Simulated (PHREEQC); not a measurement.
PHREEQC input (ion-association model, wateq4f.dat):

```
SOLUTION 1
  temp 25
  units mmol/kgw
  pH 7 charge
  S(6) 6.8
  Cu(2) 3.2
  Na 3.6
END
```

Output:

```
Initial solution 1.

-----------------------------Solution composition------------------------------

	Elements           Molality       Moles

	Cu(2)             3.200e-03   3.200e-03
	Na                3.600e-03   3.600e-03
	S(6)              6.800e-03   6.800e-03

----------------------------Description of solution----------------------------

                                       pH  =   2.606      Charge balance
                                       pe  =   4.000
                        Activity of water  =   1.000
                 Ionic strength (mol/kgw)  =   1.839e-02
                       Mass of water (kg)  =   1.000e+00
                 Total alkalinity (eq/kg)  =  -3.600e-03
                       Temperature (°C)  =  25.00
                  Electrical balance (eq)  =   8.916e-16
 Percent error, 100*(Cat-|An|)/(Cat+|An|)  =   0.00
                               Iterations  =  10
                                  Total H  = 1.110160e+02
                                  Total O  = 5.553342e+01

----------------------------Distribution of species----------------------------

                                               Log       Log       Log    mole V
   Species          Molality    Activity  Molality  Activity     Gamma  cm³/mol

   H+              2.775e-03   2.477e-03    -2.557    -2.606    -0.049      0.00
   OH-             4.638e-12   4.041e-12   -11.334   -11.394    -0.060     (0)
   H2O             5.551e+01   9.997e-01     1.744    -0.000     0.000     18.07
Cu(2)         3.200e-03
   Cu+2            2.338e-03   1.414e-03    -2.631    -2.850    -0.218     (0)
   CuSO4           8.624e-04   8.660e-04    -3.064    -3.062     0.002     (0)
   CuOH+           6.533e-09   5.707e-09    -8.185    -8.244    -0.059     (0)
   Cu2(OH)2+2      2.434e-11   1.425e-11   -10.614   -10.846    -0.232     (0)
   Cu(OH)2         4.793e-12   4.813e-12   -11.319   -11.318     0.002     (0)
   Cu(OH)3-        1.338e-22   1.171e-22   -21.874   -21.932    -0.058     (0)
   Cu(OH)4-2       1.610e-32   9.427e-33   -31.793   -32.026    -0.232     (0)
H(0)          8.650e-17
   H2              4.325e-17   4.343e-17   -16.364   -16.362     0.002     (0)
Na            3.600e-03
   Na+             3.547e-03   3.108e-03    -2.450    -2.507    -0.057     (0)
   NaSO4-          5.313e-05   4.673e-05    -4.275    -4.330    -0.056     (0)
O(0)          0.000e+00
   O2              0.000e+00   0.000e+00   -59.658   -59.656     0.002     (0)
S(6)          6.800e-03
   SO4-2           5.060e-03   3.000e-03    -2.296    -2.523    -0.227     (0)
   CuSO4           8.624e-04   8.660e-04    -3.064    -3.062     0.002     (0)
   HSO4-           8.249e-04   7.224e-04    -3.084    -3.141    -0.058     (0)
   NaSO4-          5.313e-05   4.673e-05    -4.275    -4.330    -0.056     (0)

------------------------------Saturation indices-------------------------------

  Phase               SI** log IAP   log K(298 K,   1 atm)

  Antlerite        -8.94     -0.65    8.29  Cu3(OH)4SO4
  Brochantite     -13.63      1.71   15.34  Cu4(OH)6SO4
  Chalcanthite     -2.73     -5.37   -2.64  CuSO4:5H2O
  Cu(OH)2          -6.28      2.36    8.64  Cu(OH)2
  CuOCuSO4        -14.54     -3.01   11.53  CuO:CuSO4
  CuSO4            -8.38     -5.37    3.01  CuSO4
  H2(g)           -13.21    -16.36   -3.15  H2
  H2O(g)           -1.51     -0.00    1.51  H2O
  Langite         -15.08      1.71   16.79  Cu4(OH)6SO4:H2O
  Mirabilite       -6.43     -7.54   -1.11  Na2SO4:10H2O
  O2(g)           -56.76    -59.66   -2.89  O2
  Tenorite         -5.26      2.36    7.62  CuO
  Thenardite       -7.36     -7.54   -0.18  Na2SO4

**For a gas, SI = log10(fugacity). Fugacity = pressure * phi / 1 atm.
  For ideal gases, phi = 1.
```

No solid was allowed to form. Complexes and solids missing from the database can't appear. Rows of some solids may be left out of the saturation table. The pe isn't typed and stays at its default of 4, so the indices of metals, sulfur and redox gases mean little.
